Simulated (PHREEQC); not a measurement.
Part of a PHREEQC output (ion-association model, wateq4f.dat) (species under 1e-09 mol/kgw left out):

```
Initial solution 1.

-----------------------------Solution composition------------------------------

	Elements           Molality       Moles

	Cs                2.400e-03   2.400e-03
	F                 4.934e-01   4.934e-01
	N(-3)             1.600e-01   1.600e-01
	Si                8.000e-02   8.000e-02

----------------------------Description of solution----------------------------

                                       pH  =   2.719      Charge balance
                                       pe  =   4.000
                        Activity of water  =   0.996
                 Ionic strength (mol/kgw)  =   2.448e-01
                       Mass of water (kg)  =   1.000e+00
                 Total alkalinity (eq/kg)  =  -3.310e-01
                       Temperature (°C)  =  20.00
                  Electrical balance (eq)  =   5.502e-12
 Percent error, 100*(Cat-|An|)/(Cat+|An|)  =   0.00
                               Iterations  =   8
                                  Total H  = 1.116634e+02
                                  Total O  = 5.550622e+01

----------------------------Distribution of species----------------------------

                                               Log       Log       Log    mole V
   Species          Molality    Activity  Molality  Activity     Gamma  cm³/mol

   H+              2.416e-03   1.911e-03    -2.617    -2.719    -0.102      0.00
   H2O             5.551e+01   9.956e-01     1.744    -0.002     0.000     18.05
Cs            2.400e-03
   Cs+             2.400e-03   1.778e-03    -2.620    -2.750    -0.130     (0)
F             4.934e-01
   SiF6-2          8.000e-02   2.240e-02    -1.097    -1.650    -0.553     (0)
   HF              8.017e-03   8.482e-03    -2.096    -2.072     0.024     (0)
   F-              4.671e-03   3.234e-03    -2.331    -2.490    -0.160     (0)
   H2F2            2.118e-04   2.240e-04    -3.674    -3.650     0.024     (0)
   HF2-            1.458e-04   1.009e-04    -3.836    -3.996    -0.160     (0)
N(-3)         1.600e-01
   NH4+            1.600e-01   1.185e-01    -0.796    -0.926    -0.130     (0)
   NH3             2.467e-08   2.467e-08    -7.608    -7.608     0.000     (0)
Si            8.000e-02
   SiF6-2          8.000e-02   2.240e-02    -1.097    -1.650    -0.553     (0)
   H4SiO4          5.632e-07   5.958e-07    -6.249    -6.225     0.024     (0)

------------------------------Saturation indices-------------------------------

  Phase               SI** log IAP   log K(293 K,   1 atm)

  Chalcedony       -2.61     -6.22   -3.61  SiO2
  Cristobalite     -2.57     -6.22   -3.66  SiO2
  H2(g)           -13.44    -16.57   -3.13  H2
  H2O(g)           -1.64     -0.00    1.64  H2O
  NH3(g)           -9.48     -7.61    1.87  NH3
  O2(g)           -58.04    -60.89   -2.85  O2
  Quartz           -2.17     -6.22   -4.06  SiO2
  Silicagel        -3.15     -6.22   -3.07  SiO2
  SiO2(a)          -3.47     -6.22   -2.75  SiO2

**For a gas, SI = log10(fugacity). Fugacity = pressure * phi / 1 atm.
  For ideal gases, phi = 1.
```

**Question.** What share of the F does its main species hold, and what mean charge does dissolved F carry?

**Answer.** SiF6-2 holds 97 % of the F; over all its species the charge per F is -0.33.

Precipitation was switched off in this run. Complexes and solids missing from the database can't appear. SiF6-2 is the database's only silicon fluoride. Rows of some solids may be left out of the saturation table. The pe isn't typed and stays at its default of 4, so the indices of metals, sulfur and redox gases mean little.
